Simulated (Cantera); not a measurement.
Source: NASA polynomial tables (part measured, part estimated), evaluated in Cantera. Values are per mole of reaction as written; species without (g) are pure solids or liquids, kept so even where they would boil at 1 bar.

**Question.** Between 300 and 1050 K, where is each reaction favourable under standard conditions?
- 3 CO(g) + 6 S → O₃(g) + 3 CS₂(g)

**Answer.** 
- 3 CO(g) + 6 S → O₃(g) + 3 CS₂(g): ΔG° is 774 kJ at 300 K and 717 kJ at 1050 K; it stays positive (K < 1). ΔH° is 754 kJ and ΔS° 36 J/K at 1050 K.
